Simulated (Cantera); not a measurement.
Input (Python, Cantera):

```python
import numpy as np
import cantera as ct

gas = ct.Solution("gri30.yaml")


def delay(T, t_max=10):
    gas.TPX = T, 3200000, {'C2H4': 1, 'O2': 5.66, 'N2': 21.3}
    reactor = ct.IdealGasConstPressureReactor(gas, clone=False)
    net = ct.ReactorNet([reactor])
    net.rtol, net.atol = 1e-8, 1e-16
    while net.time < t_max:
        t_old, T_old = net.time, reactor.T
        net.step()
        if reactor.T > T + 400:  # ignition: a rise of 400 K
            return t_old + (T + 400 - T_old) / (reactor.T - T_old) * (net.time - t_old)
    return np.nan


taus = []
for T in [1175, 1275, 1375, 1475, 1575, 1675]:
    taus.append(delay(T))
    print(f"T0 = {T:6g} K   tau = {taus[-1]:.4e} s")
```

It prints:

```
T0 =   1175 K   tau = 1.7930e-03 s
T0 =   1275 K   tau = 2.6339e-04 s
T0 =   1375 K   tau = 4.2865e-05 s
T0 =   1475 K   tau = 8.8207e-06 s
T0 =   1575 K   tau = 2.7850e-06 s
T0 =   1675 K   tau = 1.3739e-06 s
```

Model: GRI-Mech 3.0 (53 species, 325 reactions), integrated in Cantera. GRI-Mech 3.0 was tuned for natural gas; its chemistry of ethylene as a main component is partial and can be far from experiment. The pressure lies above the range GRI-Mech 3.0 was tuned for (to about 10 atm).
